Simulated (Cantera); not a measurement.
An adiabatic, constant-pressure homogeneous reactor starts with C2H4 : O2 : N2 = 1 : 2 : 7.52 (molar parts), at 1450 K and 0.620 bar.

Cantera simulation using GRI-Mech 3.0 (53 species, 325 reactions); the numbers are that mechanism's predictions, not measurements. GRI-Mech 3.0 was tuned for natural gas; its chemistry of ethylene as a main component is partial and can be far from experiment.

x: mole fraction; the columns are a selection and need not sum to one.

```
t (s)     T (K)  x C2H4     x O2     x HCO       x CH3     x CO2
--------  -----  ------  -------  --------  ----------  --------
3.00e-6    1450  0.0951    0.190  1.25e-10  (withheld)    <1e-12
9.49e-6    1450  0.0951    0.190   1.22e-9  (withheld)  1.78e-12
3.00e-5    1450  0.0950    0.190   4.38e-7  (withheld)   6.88e-9
9.49e-5    2709  <1e-12  0.00532   1.90e-7      <1e-12    0.0381
0.000300   2755  <1e-12  0.00460   1.83e-7      <1e-12    0.0387
0.000949   2799  <1e-12  0.00374   1.79e-7      <1e-12    0.0392
0.00300    2801  <1e-12  0.00340   1.78e-7      <1e-12    0.0389
0.00949    2800  <1e-12  0.00335   1.78e-7      <1e-12    0.0388
0.0300     2800  <1e-12  0.00335   1.78e-7      <1e-12    0.0388
0.0949     2800  <1e-12  0.00335   1.78e-7      <1e-12    0.0388
0.300      2800  <1e-12  0.00335   1.78e-7      <1e-12    0.0388
0.949      2800  <1e-12  0.00335   1.78e-7      <1e-12    0.0388
3.00       2800  <1e-12  0.00335   1.78e-7      <1e-12    0.0388
```

Q: Fill in the missing entries.

A: 
- 3.00e-6, x CH3: 1.44e-9
- 9.49e-6, x CH3: 3.03e-8
- 3.00e-5, x CH3: 1.30e-5
